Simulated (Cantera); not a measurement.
A closed system holds: 1 mol acetone, 0.68 mol NH₃, held at 100000 Pa.

These are equilibrium values from Cantera (NASA tables, ideal gas, pure condensed phases), not measurements of a reactor. Candidate condensed phases: C, C₆H₆, C₇H₈, C₈H₁₈, H₂O; 169 gas species. Ions and electrons are included (thermal ionisation). The feed counts by its element totals alone. Rates play no part. All values below are at 4500 K.

Base state: H 0.698, CO 0.0987, C 0.0739, H₂ 0.0408, N₂ 0.0219, C₂ 0.0188, CN 0.0166, C₃ 0.0158 (mole fractions); condensed: gas only.

Q: What changes in the equilibrium state with this change: acetone replaced by CH₄?

A: 
| species | before | after |
|---|---|---|
| H | 0.698 | 0.793 |
| C | 0.0739 | 0.0610 |
| H₂ | 0.0408 | 0.0526 |
| CO | 0.0987 | 0 |
| N₂ | 0.0219 | 0.0381 |
| C₃ | 0.0158 | 0.00893 |
| C₂ | 0.0188 | 0.0128 |
| CN | 0.0166 | 0.0181 |
| C₂O | 1.56e-5 | 0 |
| C₅ | 7.33e-5 | 2.82e-5 |
| C₄ | 0.000111 | 5.15e-5 |
| NH | 2.46e-5 | 3.69e-5 |

Q: What changes in the equilibrium state with this change: pressure from 100000 Pa to 650000 Pa?

A: 
```
species             before     after
----------------  --------  --------
H                    0.698     0.554
H₂                  0.0408     0.167
CO                  0.0987     0.119
C                   0.0739    0.0244
C₂H₂ (acetylene)  0.000562    0.0106
HCN                0.00367    0.0159
C₂H                0.00654    0.0240
C₃                  0.0158    0.0242
C₂                  0.0188    0.0134
CN                  0.0166    0.0140
N₂                  0.0219    0.0219
C₄H₂               3.14e-6  0.000275
CH₃                9.96e-7   4.52e-5
```
